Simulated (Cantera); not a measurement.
A Cantera script and what it prints.

```python
import numpy as np
import cantera as ct

gas_names = [...]  # 123 gases of nasa_gas.yaml made of C, H, O, Si
cond_names = """
    C(gr) C6H6(L) C7H8(L) C8H18(L),n-octa H2O(s) H2O(L) Si(cr) Si(L) SiC(b) SiO2(Lqz) SiO2(hqz) SiO2(L)
""".split()


# ... load() reads the species with a 1 bar reference pressure and builds the phases ...
atoms = {
    'SiO2': {'Si': 1, 'O': 2},
    'C': {'C': 1},
    'H2': {'H': 2},
}
top_T = {'C(gr)': 4500, 'SiC(b)': 3050}  # K; cautious upper limits of use, not melting points


# ... equilibrate(T, P, feed) seeds the gas with the atoms and calls Mixture.equilibrate('TP', solver="vcs", rtol=1e-11, max_steps=5000) ...
results = []
P = 10000  # Pa
for T in [1550, 1650, 1750, 1850, 1950, 2050, 2150, 2250, 2350]:
    for m in [0.11, 0.14, 0.18, 0.23, 0.3, 0.39, 0.5, 0.65, 0.83, 1.1, 1.4, 1.8, 2.3]:
        feed = {'SiO2': 1, 'C': 0.6, 'H2': m}  # mol
        mix = equilibrate(T, P, feed)
        results.append((T, P, feed, dict(zip(mix.species_names, mix.species_moles))))

for T, P, feed, n in results:
    print(f"{T:7g} {feed['H2']:10.4g}  " + (" + ".join(c for c in cond_names if n.get(c, 0) > 1e-12) or "gas only"))
```

Output:

```
   1550       0.11  C(gr) + SiC(b) + SiO2(hqz)
   1550       0.14  C(gr) + SiC(b) + SiO2(hqz)
   1550       0.18  C(gr) + SiC(b) + SiO2(hqz)
   1550       0.23  C(gr) + SiC(b) + SiO2(hqz)
   1550        0.3  C(gr) + SiC(b) + SiO2(hqz)
   1550       0.39  C(gr) + SiC(b) + SiO2(hqz)
   1550        0.5  SiC(b) + SiO2(hqz)
   1550       0.65  SiC(b) + SiO2(hqz)
   1550       0.83  SiC(b) + SiO2(hqz)
   1550        1.1  SiC(b) + SiO2(hqz)
   1550        1.4  SiC(b) + SiO2(hqz)
   1550        1.8  SiC(b) + SiO2(hqz)
   1550        2.3  SiC(b) + SiO2(hqz)
   1650       0.11  SiC(b) + SiO2(hqz)
   1650       0.14  SiC(b) + SiO2(hqz)
   1650       0.18  SiC(b) + SiO2(hqz)
   1650       0.23  SiC(b) + SiO2(hqz)
   1650        0.3  SiC(b) + SiO2(hqz)
   1650       0.39  SiC(b) + SiO2(hqz)
   1650        0.5  SiC(b) + SiO2(hqz)
   1650       0.65  SiC(b) + SiO2(hqz)
   1650       0.83  SiC(b) + SiO2(hqz)
   1650        1.1  SiC(b) + SiO2(hqz)
   1650        1.4  SiC(b) + SiO2(hqz)
   1650        1.8  SiC(b) + SiO2(hqz)
   1650        2.3  SiC(b) + SiO2(hqz)
   1750       0.11  SiC(b) + SiO2(L)
   1750       0.14  SiC(b) + SiO2(L)
   1750       0.18  SiC(b) + SiO2(L)
   1750       0.23  SiC(b) + SiO2(L)
   1750        0.3  SiC(b) + SiO2(L)
   1750       0.39  SiC(b) + SiO2(L)
   1750        0.5  SiC(b) + SiO2(L)
   1750       0.65  SiC(b) + SiO2(L)
   1750       0.83  SiC(b) + SiO2(L)
   1750        1.1  SiC(b) + SiO2(L)
   1750        1.4  SiC(b) + SiO2(L)
   1750        1.8  SiC(b) + SiO2(L)
   1750        2.3  SiC(b) + SiO2(L)
   1850       0.11  SiC(b) + SiO2(L)
   1850       0.14  SiO2(L)
   1850       0.18  SiO2(L)
   1850       0.23  SiO2(L)
   1850        0.3  SiO2(L)
   1850       0.39  SiO2(L)
   1850        0.5  SiO2(L)
   1850       0.65  SiO2(L)
   1850       0.83  SiO2(L)
   1850        1.1  SiO2(L)
   1850        1.4  SiO2(L)
   1850        1.8  SiO2(L)
   1850        2.3  SiO2(L)
   1950       0.11  SiO2(L)
   1950       0.14  SiO2(L)
   1950       0.18  SiO2(L)
   1950       0.23  SiO2(L)
   1950        0.3  SiO2(L)
   1950       0.39  SiO2(L)
   1950        0.5  SiO2(L)
   1950       0.65  SiO2(L)
   1950       0.83  SiO2(L)
   1950        1.1  SiO2(L)
   1950        1.4  SiO2(L)
   1950        1.8  SiO2(L)
   1950        2.3  SiO2(L)
   2050       0.11  SiO2(L)
   2050       0.14  SiO2(L)
   2050       0.18  SiO2(L)
   2050       0.23  SiO2(L)
   2050        0.3  SiO2(L)
   2050       0.39  SiO2(L)
   2050        0.5  SiO2(L)
   2050       0.65  SiO2(L)
   2050       0.83  SiO2(L)
   2050        1.1  SiO2(L)
   2050        1.4  SiO2(L)
   2050        1.8  SiO2(L)
   2050        2.3  SiO2(L)
   2150       0.11  SiO2(L)
   2150       0.14  SiO2(L)
   2150       0.18  SiO2(L)
   2150       0.23  SiO2(L)
   2150        0.3  SiO2(L)
   2150       0.39  SiO2(L)
   2150        0.5  SiO2(L)
   2150       0.65  SiO2(L)
   2150       0.83  SiO2(L)
   2150        1.1  SiO2(L)
   2150        1.4  SiO2(L)
   2150        1.8  SiO2(L)
   2150        2.3  SiO2(L)
   2250       0.11  SiO2(L)
   2250       0.14  SiO2(L)
   2250       0.18  SiO2(L)
   2250       0.23  SiO2(L)
   2250        0.3  SiO2(L)
   2250       0.39  SiO2(L)
   2250        0.5  SiO2(L)
   2250       0.65  SiO2(L)
   2250       0.83  SiO2(L)
   2250        1.1  SiO2(L)
   2250        1.4  SiO2(L)
   2250        1.8  SiO2(L)
   2250        2.3  SiO2(L)
   2350       0.11  SiO2(L)
   2350       0.14  SiO2(L)
   2350       0.18  SiO2(L)
   2350       0.23  SiO2(L)
   2350        0.3  SiO2(L)
   2350       0.39  SiO2(L)
   2350        0.5  SiO2(L)
   2350       0.65  SiO2(L)
   2350       0.83  SiO2(L)
   2350        1.1  SiO2(L)
   2350        1.4  SiO2(L)
   2350        1.8  SiO2(L)
   2350        2.3  gas only
```

Equilibrium computed with Cantera from the NASA thermochemical tables; the gas is ideal and each condensed phase is pure. Mutual solubility and eutectic melting of coexisting phases are not modelled. The tables hold silica as quartz up to 1696 K and as liquid above; real silica turns to tridymite and cristobalite and melts near 1996 K.
